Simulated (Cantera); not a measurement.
**Premixed flame**

A freely propagating, adiabatic, planar premixed flame of 8.93 % C2H4, 19.1 % O2, 72.0 % N2, unburnt at 575 K and 0.132 atm; mixture-averaged transport, grid criteria slope 0.08 and curve 0.16, no radiation.

Detailed kinetics in Cantera: GRI-Mech 3.0 (53 species, 325 reactions). GRI-Mech 3.0 was tuned for natural gas; its chemistry of ethylene as a main component is partial and can be far from experiment. Burning velocities carry a grid error of a few per cent, more on coarse grids.

```tsv
z (mm)	T (K)	u (m/s)	x C2H4	x O2	x CO2	x N2O	x CH2O	x CH2
-4.90	575	2.77	0.0893	0.191	<1e-8	<1e-8	1.41e-8	<1e-8
-3.26	575	2.78	0.0892	0.191	4.73e-8	<1e-8	4.18e-7	<1e-8
-2.45	576	2.78	0.0890	0.190	5.27e-7	<1e-8	3.96e-6	<1e-8
-1.63	585	2.84	0.0883	0.189	1.45e-5	<1e-8	6.94e-5	<1e-8
-0.816	822	4.08	0.0772	0.167	0.00110	<1e-8	0.00146	3.14e-6
-0.408	1223	6.24	0.0523	0.127	0.00459	<1e-8	0.00211	2.55e-5
0	1643	8.62	0.0205	0.0792	0.0107	<1e-8	0.00108	0.000116
0.408	1942	10.3	0.00379	0.0434	0.0182	<1e-8	0.000374	0.000200
0.816	2097	11.2	0.000332	0.0227	0.0263	<1e-8	0.000133	0.000119
1.63	2169	11.6	6.88e-7	0.00817	0.0402	<1e-8	5.99e-6	5.55e-6
3.26	2184	11.6	<1e-8	0.00428	0.0523	<1e-8	<1e-8	<1e-8
6.53	2191	11.7	<1e-8	0.00375	0.0560	<1e-8	<1e-8	<1e-8
13.1	2200	11.7	<1e-8	0.00358	0.0563	<1e-8	<1e-8	<1e-8
```
x: mole fraction of selected species; z is measured from the peak of heat release.

```yaml
laminar_burning_velocity: 277 cm/s
thermal_thickness: 1.63 mm
peak x(CH2O): 0.00215
peak x(CH2): 0.000200
grid_points: 169
```
